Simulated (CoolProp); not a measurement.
A single-stage vapour-compression cycle with the fluid: evaporating at 241.15 K (dew point), condensing at 277.15 K (bubble point), superheat 2 K, subcooling 0 K, compressor efficiency 0.8, no pressure losses. The same conditions are run with several fluids, on thermodynamics alone (safety and materials aside).

Model: reference Helmholtz-energy equation of state of each fluid (carbonyl sulfide: Lemmon 2006; R227EA: Lemmon 2016; CH3F (R41): Lemmon 2006; R152A: Outcalt 1996; CHF3 (R23): Penoncello 2003; R507A: Lemmon 2003), in CoolProp. Blends and air are pseudo-pure fits.

```csv
fluid,cooling COP,pressure ratio,discharge temperature (K),refrigerating effect (kJ/kg),volumetric capacity (kJ/m³)
carbonyl sulfide,4.64,3.34,…,253,…
R227EA,4.42,4.63,278.2,101,426
CH3F (R41),4.23,2.97,323.5,327,4930
R152A,…,4.33,308.9,279,662
CHF3 (R23),…,2.95,307.6,134,5290
R507A,4.44,3.61,291.2,141,1450
```

Q: Some entries are withheld; supply them.

A: 
- carbonyl sulfide, discharge temperature (K): 328.7
- carbonyl sulfide, volumetric capacity (kJ/m³): 1730
- R152A, cooling COP: 4.70
- CHF3 (R23), cooling COP: 3.88
